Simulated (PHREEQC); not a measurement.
Model water analysis in mmol/kgw, 55 °C, pH 6.21:

```tsv
constituent	mmol/kgw
Na	271
K	46.2
Ca	15.5
Mg	54.3
Cl	283
S(6)	84.7
Alkalinity (meq/kgw)	0.00101
Sr	0.341
```

Cl is adjusted to close the charge balance.
Valence states are taken as typed.

Equilibrium calculation in PHREEQC: Pitzer model, pitzer.dat.

```json
[
 {"quantity": "ionic strength (mol/kgw)", "before": "0.612", "after": "0.531"},
 {"quantity": "HCO3- (mol/kgw)", "before": "3.20e-6", "after": "3.69e-6"},
 {"quantity": "CO2 (mol/kgw)", "before": "2.06e-6", "after": "2.51e-6"},
 {"quantity": "HSO4- (mol/kgw)", "before": "1.84e-6", "after": "2.12e-6"},
 {"quantity": "MgCO3 (mol/kgw)", "before": "2.64e-9", "after": "1.53e-9"},
 {"quantity": "SI of Celestite (SrSO4)", "before": "+0.47", "after": "+0.52"},
 {"quantity": "SI of Halite (NaCl)", "before": "-3.10", "after": "-3.18"}
]
```

**Question.** Name the change that produced these shifts.
A) Na from 271 to 136 mmol/kgw
B) Mg from 54.3 to 27.1 mmol/kgw
C) pH from 6.21 to 6.71 at the same alkalinity

**Answer.** B, Mg from 54.3 to 27.1 mmol/kgw

Precipitation was switched off in this run. Some of these states are supersaturated (in Celestite, for instance). At this temperature some constants are extrapolated from 25 °C, and those without enthalpy data are left unchanged.
